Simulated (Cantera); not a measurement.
## Gas-phase reforming

A perfectly stirred reactor is fed with CH4 : H2O = 1 : 4 (molar parts), at 4280 Torr; it is held at 1375 K, and followed from long to short residence time.

Cantera simulation using GRI-Mech 3.0 (53 species, 325 reactions); the numbers are that mechanism's predictions, not measurements.

| τ (s) | x CH4 | x H2O | x HO2 | x CH2CO | x CH3 | x O | x H2O2 |
|---|---|---|---|---|---|---|---|
| 0.30 | 0.182 | 0.789 | <1e-12 | 5.31e-6 | 1.33e-5 | <1e-12 | <1e-12 |
| 0.087 | 0.194 | 0.797 | <1e-12 | 1.16e-6 | 1.46e-5 | <1e-12 | <1e-12 |
| 0.025 | 0.198 | 0.799 | <1e-12 | 7.36e-8 | 1.39e-5 | <1e-12 | <1e-12 |
| 0.0071 | 0.200 | 0.800 | <1e-12 | 1.40e-9 | 1.17e-5 | <1e-12 | <1e-12 |
| 0.0020 | 0.200 | 0.800 | <1e-12 | 1.26e-11 | 9.55e-6 | <1e-12 | <1e-12 |
| 0.00058 | 0.200 | 0.800 | <1e-12 | <1e-12 | 8.00e-6 | <1e-12 | <1e-12 |
| 0.00017 | 0.200 | 0.800 | <1e-12 | <1e-12 | 5.73e-6 | <1e-12 | <1e-12 |
x: mole fraction; the columns are a selection and need not sum to one.
